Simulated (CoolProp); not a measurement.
A single-stage vapour-compression cycle with the fluid: evaporating at 237.15 K (dew point), condensing at 292.15 K (bubble point), superheat 5 K, subcooling 0 K, compressor efficiency 0.75, no pressure losses. The same conditions are run with several fluids, on thermodynamics alone (safety and materials aside).

Values from CoolProp's reference Helmholtz-energy equation of state of each fluid (chlorine: Thol 2021; R1234ze(E): Thol 2016; isobutene: Lemmon 2005; cis-2-butene: Lemmon 2005; trans-2-butene: Lemmon 2005; R21: Platzer 1990). The equations of Platzer and Polt are older, rougher fits.

```csv
fluid,cooling COP,pressure ratio,discharge temperature (K),refrigerating effect (kJ/kg),volumetric capacity (kJ/m³)
chlorine,[?],[?],437.2,238,793
R1234ze(E),2.50,9.14,314.0,137,360
isobutene,2.63,9.14,322.2,[?],237
cis-2-butene,[?],10.6,335.5,340,158
trans-2-butene,2.66,[?],[?],324,[?]
R21,2.70,[?],373.6,209,130
```

**Question.** Complete the blanks.

**Answer.** 
- chlorine, cooling COP: 2.56
- chlorine, pressure ratio: 7.10
- isobutene, refrigerating effect (kJ/kg): 302
- cis-2-butene, cooling COP: 2.68
- trans-2-butene, pressure ratio: 10.0
- trans-2-butene, discharge temperature (K): 326.2
- trans-2-butene, volumetric capacity (kJ/m³): 175
- R21, pressure ratio: 12.3
